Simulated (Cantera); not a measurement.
An isothermal, constant-pressure homogeneous reactor starts with C2H4 : O2 : N2 = 0.0026 : 0.002 : 1 (molar parts), equivalence ratio 3.9, at 1050 K and 1100000 Pa. Integrator tolerance rtol = 1e-08.

Model: GRI-Mech 3.0 (53 species, 325 reactions), integrated in Cantera. GRI-Mech 3.0 was tuned for natural gas; its chemistry of ethylene as a main component is partial and can be far from experiment.

**Question.** What does this change do: temperature 1050 to 1225 K?

**Answer.** 
```
quantity                                             before                                      after
-----------------  ----------------------------------------  -----------------------------------------
x(C2H4) at 20.0 s  0.000876 (gas-phase equilibrium 2.28e-6)   0.000155 (gas-phase equilibrium 2.43e-6)
x(O2) at 20.0 s     4.87e-12 (gas-phase equilibrium <1e-12)      <1e-12 (gas-phase equilibrium <1e-12)
x(HO2) at 20.0 s      <1e-12 (gas-phase equilibrium <1e-12)      <1e-12 (gas-phase equilibrium <1e-12)
x(N2O) at 20.0 s     1.08e-9 (gas-phase equilibrium <1e-12)      <1e-12 (gas-phase equilibrium <1e-12)
x(HCO) at 20.0 s      <1e-12 (gas-phase equilibrium <1e-12)    <1e-12 (gas-phase equilibrium 1.64e-12)
x(CH4) at 20.0 s   0.000329 (gas-phase equilibrium 0.00101)  0.000434 (gas-phase equilibrium 0.000243)
x(H2O2) at 20.0 s     <1e-12 (gas-phase equilibrium <1e-12)      <1e-12 (gas-phase equilibrium <1e-12)
```

**Question.** What does this change do: temperature 1050 to 998 K?

**Answer.** 
```json
[
 {"quantity": "x(C2H4) at 20.0 s", "before": "0.000876 (gas-phase equilibrium 2.28e-6)", "after": "0.00111 (gas-phase equilibrium 8.86e-7)"},
 {"quantity": "x(O2) at 20.0 s", "before": "4.87e-12 (gas-phase equilibrium <1e-12)", "after": "5.84e-10 (gas-phase equilibrium <1e-12)"},
 {"quantity": "x(HO2) at 20.0 s", "before": "<1e-12 (gas-phase equilibrium <1e-12)", "after": "<1e-12 (gas-phase equilibrium <1e-12)"},
 {"quantity": "x(N2O) at 20.0 s", "before": "1.08e-9 (gas-phase equilibrium <1e-12)", "after": "2.22e-9 (gas-phase equilibrium <1e-12)"},
 {"quantity": "x(HCO) at 20.0 s", "before": "<1e-12 (gas-phase equilibrium <1e-12)", "after": "<1e-12 (gas-phase equilibrium <1e-12)"},
 {"quantity": "x(CH4) at 20.0 s", "before": "0.000329 (gas-phase equilibrium 0.00101)", "after": "0.000258 (gas-phase equilibrium 0.00113)"},
 {"quantity": "x(H2O2) at 20.0 s", "before": "<1e-12 (gas-phase equilibrium <1e-12)", "after": "<1e-12 (gas-phase equilibrium <1e-12)"}
]
```
Below about 1000 K GRI-Mech 3.0 lacks low-temperature oxidation paths.
